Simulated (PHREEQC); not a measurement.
Part of a PHREEQC output (ion-association model, wateq4f.dat) (species under 1e-09 mol/kgw left out):

```
Initial solution 1.

-----------------------------Solution composition------------------------------

	Elements           Molality       Moles

	Cu(2)             9.000e-05   9.000e-05
	K                 5.500e-03   5.500e-03
	S(6)              9.000e-05   9.000e-05
	Si                3.000e-07   3.000e-07

----------------------------Description of solution----------------------------

                                       pH  =  11.690      Charge balance
                                       pe  =   4.000
                        Activity of water  =   1.000
                 Ionic strength (mol/kgw)  =   5.585e-03
                       Mass of water (kg)  =   1.000e+00
                 Total alkalinity (eq/kg)  =   5.500e-03
                       Temperature (°C)  =  25.00
                  Electrical balance (eq)  =  -8.010e-16
 Percent error, 100*(Cat-|An|)/(Cat+|An|)  =  -0.00
                               Iterations  =  10
                                  Total H  = 1.110179e+02
                                  Total O  = 5.551208e+01

----------------------------Distribution of species----------------------------

                                               Log       Log       Log    mole V
   Species          Molality    Activity  Molality  Activity     Gamma  cm³/mol

   OH-             5.316e-03   4.903e-03    -2.274    -2.309    -0.035     (0)
   H2O             5.551e+01   9.998e-01     1.744    -0.000     0.000     18.07
Cu(2)         9.000e-05
   Cu(OH)2         8.687e-05   8.699e-05    -4.061    -4.061     0.001     (0)
   Cu(OH)3-        2.780e-06   2.567e-06    -5.556    -5.591    -0.035     (0)
   Cu(OH)4-2       3.451e-07   2.509e-07    -6.462    -6.600    -0.138     (0)
K             5.500e-03
   K+              5.498e-03   5.072e-03    -2.260    -2.295    -0.035     (0)
   KSO4-           2.464e-06   2.281e-06    -5.608    -5.642    -0.034     (0)
S(6)          9.000e-05
   SO4-2           8.754e-05   6.400e-05    -4.058    -4.194    -0.136     (0)
   KSO4-           2.464e-06   2.281e-06    -5.608    -5.642    -0.034     (0)
Si            3.000e-07
   H3SiO4-         2.844e-07   2.626e-07    -6.546    -6.581    -0.035     (0)
   H2SiO4-2        1.193e-08   8.751e-09    -7.923    -8.058    -0.135     (0)
   H4SiO4          3.630e-09   3.635e-09    -8.440    -8.439     0.001     (0)

------------------------------Saturation indices-------------------------------

  Phase               SI** log IAP   log K(298 K,   1 atm)

  Antlerite        -7.01      1.28    8.29  Cu3(OH)4SO4
  Brochantite      -4.44     10.90   15.34  Cu4(OH)6SO4
  Chalcanthite    -15.31    -17.95   -2.64  CuSO4:5H2O
  Chalcedony       -4.89     -8.44   -3.55  SiO2
  Cristobalite     -4.85     -8.44   -3.59  SiO2
  Cu(OH)2           0.98      9.62    8.64  Cu(OH)2
  CuOCuSO4        -19.86     -8.33   11.53  CuO:CuSO4
  CuSO4           -20.96    -17.95    3.01  CuSO4
  Dioptase         -5.32      1.18    6.50  CuSiO3:H2O
  H2(g)           -31.38    -34.53   -3.15  H2
  H2O(g)           -1.51     -0.00    1.51  H2O
  Langite          -5.89     10.90   16.79  Cu4(OH)6SO4:H2O
  O2(g)           -20.43    -23.32   -2.89  O2
  Quartz           -4.46     -8.44   -3.98  SiO2
  Silicagel        -5.42     -8.44   -3.02  SiO2
  SiO2(a)          -5.73     -8.44   -2.71  SiO2
  Tenorite          2.00      9.62    7.62  CuO

**For a gas, SI = log10(fugacity). Fugacity = pressure * phi / 1 atm.
  For ideal gases, phi = 1.
```

Task: What share of the Cu does its main species hold, and what mean charge does dissolved Cu carry?

Result: Cu(OH)2 holds 97 % of the Cu; over all its species the charge per Cu is -0.04.

Precipitation was switched off in this run. Examples of supersaturated solids here: Cu(OH)2, Tenorite (slow to form). Others may be too. Complexes and solids missing from the database can't appear. The database's constant for dissolved Cu(OH)2 is higher than later reviews accept. Rows of some solids may be left out of the saturation table. The pe isn't typed and stays at its default of 4, so the indices of metals, sulfur and redox gases mean little.
